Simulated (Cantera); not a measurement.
## Adiabatic ignition

An adiabatic, constant-volume homogeneous reactor starts with C2H4 : O2 : N2 = 1 : 4.35 : 16.3 (molar parts), equivalence ratio 0.69, at 1798 K and 1200000 Pa.

Model: GRI-Mech 3.0 (53 species, 325 reactions), integrated in Cantera. GRI-Mech 3.0 was tuned for natural gas; its chemistry of ethylene as a main component is partial and can be far from experiment. The pressure lies above the range GRI-Mech 3.0 was tuned for (to about 10 atm). Above 3000 K some thermodynamic fits are extrapolated.

```csv
t (s),T (K),P (bar),x C2H4,x O2,x H2O,x HO2,x CH4
1.00e-6,1827,12.2,0.0393,0.193,0.00240,0.00117,0.000128
2.85e-6,3087,21.4,<1e-12,0.0688,0.0695,3.94e-5,<1e-12
8.11e-6,3166,21.8,<1e-12,0.0648,0.0720,4.28e-5,<1e-12
2.31e-5,3152,21.7,<1e-12,0.0603,0.0726,3.97e-5,<1e-12
6.58e-5,3138,21.6,<1e-12,0.0561,0.0731,3.68e-5,<1e-12
0.000187,3135,21.6,<1e-12,0.0552,0.0732,3.63e-5,<1e-12
0.000534,3135,21.6,<1e-12,0.0552,0.0732,3.62e-5,<1e-12
0.00152,3135,21.6,<1e-12,0.0552,0.0732,3.62e-5,<1e-12
0.00433,3135,21.6,<1e-12,0.0552,0.0732,3.62e-5,<1e-12
0.0123,3135,21.6,<1e-12,0.0552,0.0732,3.62e-5,<1e-12
0.0351,3135,21.6,<1e-12,0.0552,0.0732,3.62e-5,<1e-12
0.100,3135,21.6,<1e-12,0.0552,0.0732,3.62e-5,<1e-12
```
x: mole fraction; the columns are a selection and need not sum to one.

The time of steepest temperature rise is 1.38 µs and the temperature at 0.100 s is 3135 K. The equilibrium temperature is 3135 K and the x(C2H4) at 0.100 s is <1e-12 (gas-phase equilibrium <1e-12). The x(O2) at 0.100 s comes out as 0.0552 (gas-phase equilibrium 0.0552) and the x(H2O) at 0.100 s comes out as 0.0732 (gas-phase equilibrium 0.0732).
